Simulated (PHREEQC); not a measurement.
TMAH is added in steps, without added water, to 1 kg of water holding 2.4 mmol/kgw HF, 64 mmol/kgw NH4F, 0.0028 mmol/kgw H4SiO4 and 0.87 mmol/kgw HCl, at 5.3 °C. Oxygen alone is held at its pressure in air (log pO2 = -0.68). No CO2 enters from the air. Solids allowed: SiO2(a). Others were left out.

Base run: PHREEQC, ion-association model, wateq4f.dat. Each further column changes one thing. The table gives H4SiO4 (mol/kgw).

```json
[
 {"TMAH added (mol)": "0", "base": "1.21e-12", "HF replaced by NaHF2 at the same molality": "1.14e-12", "temperature from 5.3 to 35 °C": "?", "no solid may form": "1.21e-12"},
 {"TMAH added (mol)": "0.0066", "base": "2.68e-6", "HF replaced by NaHF2 at the same molality": "2.68e-6", "temperature from 5.3 to 35 °C": "2.76e-6", "no solid may form": "2.68e-6"},
 {"TMAH added (mol)": "0.0165", "base": "2.30e-6", "HF replaced by NaHF2 at the same molality": "2.30e-6", "temperature from 5.3 to 35 °C": "2.60e-6", "no solid may form": "2.30e-6"},
 {"TMAH added (mol)": "0.0264", "base": "1.91e-6", "HF replaced by NaHF2 at the same molality": "1.91e-6", "temperature from 5.3 to 35 °C": "?", "no solid may form": "1.91e-6"},
 {"TMAH added (mol)": "0.033", "base": "1.63e-6", "HF replaced by NaHF2 at the same molality": "1.63e-6", "temperature from 5.3 to 35 °C": "2.24e-6", "no solid may form": "1.63e-6"},
 {"TMAH added (mol)": "0.0396", "base": "1.34e-6", "HF replaced by NaHF2 at the same molality": "1.34e-6", "temperature from 5.3 to 35 °C": "?", "no solid may form": "1.34e-6"},
 {"TMAH added (mol)": "0.0495", "base": "8.92e-7", "HF replaced by NaHF2 at the same molality": "8.89e-7", "temperature from 5.3 to 35 °C": "1.60e-6", "no solid may form": "8.92e-7"},
 {"TMAH added (mol)": "0.0594", "base": "4.14e-7", "HF replaced by NaHF2 at the same molality": "4.12e-7", "temperature from 5.3 to 35 °C": "9.29e-7", "no solid may form": "4.14e-7"},
 {"TMAH added (mol)": "0.066", "base": "1.04e-7", "HF replaced by NaHF2 at the same molality": "?", "temperature from 5.3 to 35 °C": "?", "no solid may form": "1.04e-7"}
]
```

Problem. Fill in the missing entries.

Solution. 
- 0, temperature from 5.3 to 35 °C: 1.82e-10
- 0.0264, temperature from 5.3 to 35 °C: 2.40e-6
- 0.0396, temperature from 5.3 to 35 °C: 2.03e-6
- 0.066, HF replaced by NaHF2 at the same molality: 1.03e-7
- 0.066, temperature from 5.3 to 35 °C: 2.93e-7

(CH3)4N+ isn't in the database: it is added as a free cation with an ion size of 4 Å. At this temperature some constants are extrapolated from 25 °C, and those without enthalpy data are left unchanged. SiF6-2 is the database's only silicon fluoride. Solids allowed in the column 'HF replaced by NaHF2 at the same molality': SiO2(a), Halite.
